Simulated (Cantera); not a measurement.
## Fluorocarbon and chlorocarbon gases: CH2F2 + Si

Input: 1 mol CH2F2, a varied amount of Si, at 44.0 mbar.

Cantera equilibrium calculation (NASA polynomials, part measured and part estimated; ideal gas, pure solids and liquids). Candidate condensed phases: C, C6H6, C7H8, C8H18, Si, SiC; 113 gas species. Mutual solubility and eutectic melting of coexisting phases are not modelled. The tables' values for SiF2, SiF3 are old estimates. Kinetics and transport are ignored.

**Question.** Map the stable condensed phases over T = 1198, 1298, 1398, 1498, 1598, 1698, 1798, 1898, 1998, 2098, 2198 K and n(Si) in mol = 0.023, 0.037, 0.059, 0.095, 0.15, 0.24, 0.39, 0.63, 1, 1.6.

**Answer.** 
```
T in K \ n(Si) in mol
         0.023 0.037 0.059 0.095  0.15  0.24  0.39  0.63     1   1.6
   2198      A     A     A     A     A     A     A     A     B     B
   2098      A     A     A     A     A     A     A     A     B     B
   1998      A     A     A     A     A     A     A     B     B     C
   1898      A     A     A     A     A     A     A     B     B     C
   1798      A     A     A     A     A     A     A     B     B     C
   1698      A     A     A     A     A     A     A     B     B     C
   1598      A     A     A     A     A     A     A     B     B     D
   1498      A     A     A     A     A     A     A     B     B     D
   1398      A     A     A     A     A     A     A     B     B     D
   1298      A     A     A     A     A     A     A     B     B     D
   1198      A     A     A     A     A     A     A     B     B     D
```
A: C; B: C + SiC; C: SiC; D: Si + SiC.
